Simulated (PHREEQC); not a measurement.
Dissolve 1.9 mol MgSO4 and 2.5 mol KCl per kg of water at 25 °C. Closed to the air; pH follows from the charge balance.

The numbers come from PHREEQC with the Pitzer model, pitzer.dat.

**Question.** Give the saturation index SI = log(IAP/K) of Bischofite (MgCl2:6H2O), Arcanite (K2SO4), Brucite (Mg(OH)2), Kainite (KMgClSO4:3H2O), before anything precipitates. Which could form?

**Answer.** Bischofite -4.41; Arcanite +0.42; Brucite -5.29; Kainite -1.32. Supersaturated: Arcanite.

A positive SI says that a solid can form, not how fast.
